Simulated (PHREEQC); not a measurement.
Predominance of Mn at 25 °C: total Mn 3e-05 mol/kgw, in an inert sodium salt; pH is set by adding NaOH or an inert acid, and the ionic strength runs from 0.0012 to 0.53 mol/kgw over the map. No CO2 enters from the air. The second axis is log10 of total C(4) in mol/kgw; Mn is present as Mn(2), closed to oxygen. Solids allowed: Rhodochrosite, Pyrochroite. Others were left out.  Each point names the form that holds most of the Mn.

The numbers come from PHREEQC with the ion-association model, wateq4f.dat.

```
log total C(4) | pH from 4 to 13 in steps of 0.56
    -1 | a a a a d b b b b b b b b b b c c
  -1.5 | a a a a a b b b b b b b b b b c c
    -2 | a a a a a b b b b b b b b b b c c
  -2.5 | a a a a a a b b b b b b b b c c c
    -3 | a a a a a a b b b b b b b b c c c
  -3.5 | a a a a a a a b b b b b b b c c c
    -4 | a a a a a a a a b b b b b c c c c
  -4.5 | a a a a a a a a a b b b c c c c c
    -5 | a a a a a a a a a a a c c c c c c
  -5.5 | a a a a a a a a a a a c c c c c c
    -6 | a a a a a a a a a a a c c c c c c
  -6.5 | a a a a a a a a a a a c c c c c c
    -7 | a a a a a a a a a a a c c c c c c
```

Key: a = Mn+2, b = Rhodochrosite (solid), c = Pyrochroite (solid), d = MnHCO3+.

Phases and species missing from the database can't appear, and slow reactions may keep a real system off this map.
